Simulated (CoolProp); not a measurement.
A single-stage vapour-compression cycle with the fluid: evaporating at 222.15 K (dew point), condensing at 246.15 K (bubble point), superheat 5 K, subcooling 5 K, compressor efficiency 0.85, no pressure losses. The same conditions are run with several fluids, on thermodynamics alone (safety and materials aside).

Computed with CoolProp (reference Helmholtz-energy equation of state of each fluid (vinyl chloride: Thol 2022; ammonia: Gao 2020; isobutane: Bücker 2006; 1-butene: Lemmon 2005; chlorine: Thol 2021; R227EA: Lemmon 2016)).

```
fluid           cooling COP  pressure ratio  discharge temperature (K)  refrigerating effect (kJ/kg)  volumetric capacity (kJ/m³)
--------------  -----------  --------------  -------------------------  ----------------------------  ---------------------------
vinyl chloride            ?               ?                      291.4                             ?                            ?
ammonia                7.00            3.59                      320.5                          1350                          473
isobutane                 ?            3.37                      262.5                           365                            ?
1-butene               7.46            3.56                      268.4                           399                          140
chlorine               7.08            3.04                      312.7                           281                          479
R227EA                 7.42            3.67                      253.4                           129                          201
```

Problem. Some entries are withheld; supply them.

Solution. 
- vinyl chloride, cooling COP: 7.27
- vinyl chloride, pressure ratio: 3.51
- vinyl chloride, refrigerating effect (kJ/kg): 361
- vinyl chloride, volumetric capacity (kJ/m³): 196
- isobutane, cooling COP: 7.48
- isobutane, volumetric capacity (kJ/m³): 180
